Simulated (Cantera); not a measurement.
Input: 1 mol Si, 1.7 mol NH₃, a varied amount of CO, equilibrated at 600 °C and 55.0 Pa.

These are equilibrium values from Cantera (NASA tables, ideal gas, pure condensed phases), not measurements of a reactor. Candidate condensed phases: C, C₆H₆, C₇H₈, C₈H₁₈, H₂O, Si, SiC, SiO₂, Si₂N₂O, Si₃N₄; 151 gas species. Kinetics and transport are ignored.

At 13 mol CO, list the 5 most abundant gas species with their mole fractions, and the condensed phases.

CO 0.759, H₂ 0.177, N₂ 0.0593, CO₂ 0.00360, H₂O 0.000315. Condensed: C(graphite) + SiO₂(β-quartz).
